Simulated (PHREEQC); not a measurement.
## Hard or scaling water: an equilibrium model

Solution (20 °C): 1 mmol/kgw MgCl2, 2.2 mmol/kgw Na2CO3 and 21 mmol/kgw KCl. Closed to the air; pH follows from the charge balance.

Equilibrium calculation in PHREEQC: ion-association model, wateq4f.dat.

```json
{
  "pH": "10.69",
  "ionic_strength": "0.0289 mol/kgw",
  "total_alkalinity": "4.40 meq/kg"
}
```

| species | molality | activity | log γ |
|---|---|---|---|
| Cl- | 0.0230 | 0.0195 | -0.072 |
| K+ | 0.0210 | 0.0178 | -0.072 |
| Na+ | 0.00435 | 0.00372 | -0.068 |
| CO3-2 | 0.00145 | 0.000786 | -0.264 |
| Mg+2 | 0.000687 | 0.000380 | -0.257 |
| HCO3- | 0.000441 | 0.000379 | -0.066 |

This is a speciation only: nothing precipitates in the calculation. Saturation is exceeded, for instance for Brucite, Magnesite (slow to form); the values hold only as long as no solid forms.
